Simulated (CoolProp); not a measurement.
The fluid at 293.15 K and 7.34 MPa is throttled through a valve to 4.25 MPa with no heat exchange. The same conditions are run with several fluids, on thermodynamics alone (safety and materials aside).

The numbers come from the reference Helmholtz-energy equation of state of each fluid (nitrous oxide: Lemmon 2006; R236FA: Pan 2012; propylene glycol: Eisenbach 2021; acetone: Lemmon 2006; R1234yf: Lemmon 2022) in CoolProp.

Question: Rank nitrous oxide, R236FA, propylene glycol, acetone, R1234yf by temperature change (K), highest first.

Answer: acetone (+1.1), propylene glycol (+1.0), R236FA (+0.7), R1234yf (+0.4), nitrous oxide (-7.5)

```
fluid                                  final phase  final density (kg/m³)
----------------  --------------------------------  ---------------------
nitrous oxide     two-phase, vapour fraction 0.070                    597
R236FA                                      liquid                   1390
propylene glycol                            liquid                   1040
acetone                                     liquid                    793
R1234yf                                     liquid                   1130
```
